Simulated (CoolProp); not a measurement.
A single-stage vapour-compression cycle with the fluid: evaporating at 314.15 K (dew point), condensing at 368.15 K (bubble point), superheat 2 K, subcooling 0 K, compressor efficiency 0.6, no pressure losses. The same conditions are run with several fluids, on thermodynamics alone (safety and materials aside).

Values from CoolProp's reference Helmholtz-energy equation of state of each fluid (R1233zd(E): Akasaka 2022; acetone: Lemmon 2006; R141b: Lemmon 2006; R124: de Vries 1995; methanol: de Reuck 1993; n-pentane: Thol 2019).

```
fluid       cooling COP  pressure ratio  discharge temperature (K)  refrigerating effect (kJ/kg)  volumetric capacity (kJ/m³)
----------  -----------  --------------  -------------------------  ----------------------------  ---------------------------
R1233zd(E)         2.56            4.19                      379.7                           114                         1360
acetone            2.97            5.56                      411.2                           398                          536
R141b              2.80            4.40                      389.2                           154                          985
R124               2.09      (withheld)                      378.3                          68.7                         2550
methanol     (withheld)            8.10                      507.4                    (withheld)                   (withheld)
n-pentane          2.58            4.43                      369.6                    (withheld)                          758
```

Fill in the missing entries.


- R124, pressure ratio: 3.53
- methanol, cooling COP: 3.02
- methanol, refrigerating effect (kJ/kg): 996
- methanol, volumetric capacity (kJ/m³): 465
- n-pentane, refrigerating effect (kJ/kg): 220
